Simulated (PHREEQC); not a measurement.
Part of a PHREEQC output (ion-association model, wateq4f.dat) (species under 1e-09 mol/kgw left out):

```
Initial solution 1.

-----------------------------Solution composition------------------------------

	Elements           Molality       Moles

	Cl                3.600e-05   3.600e-05
	Mn(2)             5.800e-03   5.800e-03
	N(5)              2.200e-01   2.200e-01
	Na                3.600e-05   3.600e-05
	S(6)              5.800e-03   5.800e-03

----------------------------Description of solution----------------------------

                                       pH  =   0.768      Charge balance
                                       pe  =   4.000
                        Activity of water  =   0.992
                 Ionic strength (mol/kgw)  =   2.327e-01
                       Mass of water (kg)  =   1.000e+00
                 Total alkalinity (eq/kg)  =  -2.200e-01
                       Temperature (°C)  =  20.00
                  Electrical balance (eq)  =  -3.988e-12
 Percent error, 100*(Cat-|An|)/(Cat+|An|)  =  -0.00
                               Iterations  =   8
                                  Total H  = 1.112324e+02
                                  Total O  = 5.618942e+01

----------------------------Distribution of species----------------------------

                                               Log       Log       Log    mole V
   Species          Molality    Activity  Molality  Activity     Gamma  cm³/mol

   H+              2.151e-01   1.706e-01    -0.667    -0.768    -0.101      0.00
   H2O             5.551e+01   9.924e-01     1.744    -0.003     0.000     18.05
Cl            3.600e-05
   Cl-             3.575e-05   2.510e-05    -4.447    -4.600    -0.154     (0)
   MnCl+           2.467e-07   1.802e-07    -6.608    -6.744    -0.136     (0)
Mn(2)         5.800e-03
   Mn+2            5.585e-03   1.762e-03    -2.253    -2.754    -0.501     (0)
   Mn(NO3)2        1.515e-04   1.598e-04    -3.820    -3.796     0.023     (0)
   MnSO4           6.369e-05   6.720e-05    -4.196    -4.173     0.023     (0)
   MnCl+           2.467e-07   1.802e-07    -6.608    -6.744    -0.136     (0)
N(5)          2.200e-01
   NO3-            2.197e-01   1.501e-01    -0.658    -0.824    -0.166     (0)
   Mn(NO3)2        1.515e-04   1.598e-04    -3.820    -3.796     0.023     (0)
Na            3.600e-05
   Na+             3.596e-05   2.653e-05    -4.444    -4.576    -0.132     (0)
   NaSO4-          4.119e-08   3.042e-08    -7.385    -7.517    -0.132     (0)
S(6)          5.800e-03
   HSO4-           4.889e-03   3.521e-03    -2.311    -2.453    -0.143     (0)
   SO4-2           8.468e-04   2.362e-04    -3.072    -3.627    -0.554     (0)
   MnSO4           6.369e-05   6.720e-05    -4.196    -4.173     0.023     (0)
   NaSO4-          4.119e-08   3.042e-08    -7.385    -7.517    -0.132     (0)

------------------------------Saturation indices-------------------------------

  Phase               SI** log IAP   log K(293 K,   1 atm)

  Birnessite      -35.29      8.31   43.60  MnO2
  H2(g)            -9.54    -12.66   -3.13  H2
  H2O(g)           -1.64     -0.00    1.64  H2O
  Halite          -10.75     -9.18    1.57  NaCl
  Hausmannite     -56.42      5.87   62.29  Mn3O4
  Manganite       -21.80      3.54   25.34  MnOOH
  Mirabilite      -11.46    -12.81   -1.35  Na2SO4:10H2O
  MnCl2:4H2O      -14.46    -11.97    2.49  MnCl2:4H2O
  MnSO4            -9.24     -6.38    2.86  MnSO4
  Nsutite         -34.25      8.31   42.56  MnO2
  O2(g)           -65.85    -68.70   -2.85  O2
  Pyrochroite     -16.42     -1.22   15.20  Mn(OH)2
  Pyrolusite      -33.88      8.31   42.19  MnO2
  Thenardite      -12.61    -12.78   -0.17  Na2SO4

**For a gas, SI = log10(fugacity). Fugacity = pressure * phi / 1 atm.
  For ideal gases, phi = 1.
```

Task: What share of the S does its main species hold, and what mean charge does dissolved S carry?

Result: HSO4- holds 84 % of the S; over all its species the charge per S is -1.14.

Precipitation was switched off in this run. Rows of some solids may be left out of the saturation table. The pe isn't typed and stays at its default of 4, so the indices of metals, sulfur and redox gases mean little.
